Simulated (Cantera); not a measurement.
Standard-state values (1 bar) from the NASA 1993 polynomials, evaluated with Cantera. Values are per mole of reaction as written; species without (g) are pure solids or liquids, kept so even where they would boil at 1 bar.

2 Li(g) + N₂O(g) → Li₂O + N₂(g), with ΔH° = -998.9 kJ and ΔS° = -268.0 J/K at 300 K.

Q: How far is the shortcut ΔG° ≈ ΔH°(300 K) − T·ΔS°(300 K) from the full temperature-dependent value at 575, 625, 675, 725, 775, 825 K?

A: 
| T (K) | shortcut (kJ) | full (kJ) | difference (kJ) | difference in log10 K |
|---|---|---|---|---|
| 575 | -844.8 | -845.5 | 0.7 | -0.07 |
| 625 | -831.4 | -832.4 | 1.1 | -0.09 |
| 675 | -818.0 | -819.4 | 1.4 | -0.11 |
| 725 | -804.6 | -806.5 | 1.9 | -0.13 |
| 775 | -791.2 | -793.5 | 2.4 | -0.16 |
| 825 | -777.8 | -780.7 | 2.9 | -0.18 |
The shortcut ignores the heat-capacity change of the reaction.
